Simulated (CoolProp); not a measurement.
A single-stage vapour-compression cycle with the fluid: evaporating at 304.15 K (dew point), condensing at 357.15 K (bubble point), superheat 8 K, subcooling 2 K, compressor efficiency 0.75, no pressure losses. The same conditions are run with several fluids, on thermodynamics alone (safety and materials aside).

Model: reference Helmholtz-energy equation of state of each fluid (n-pentane: Thol 2019; cyclohexane: Zhou 2014; isobutene: Lemmon 2005; vinyl chloride: Thol 2022; isopentane: Lemmon 2006; n-hexane: Thol 2019), in CoolProp.

```csv
fluid,cooling COP,pressure ratio,discharge temperature (K),refrigerating effect (kJ/kg),volumetric capacity (kJ/m³)
n-pentane,3.39,4.79,358.9,249,610
cyclohexane,3.65,6.59,369.2,297,165
isobutene,3.22,3.65,367.7,___,___
vinyl chloride,3.47,3.59,397.9,241,2970
isopentane,3.32,4.46,357.4,229,753
n-hexane,3.44,___,357.1,253,___
```

Question: Fill in the missing entries.

Answer: 
- isobutene, refrigerating effect (kJ/kg): 234
- isobutene, volumetric capacity (kJ/m³): 2030
- n-hexane, pressure ratio: 6.15
- n-hexane, volumetric capacity (kJ/m³): 222

The compression ends wet for: n-hexane.
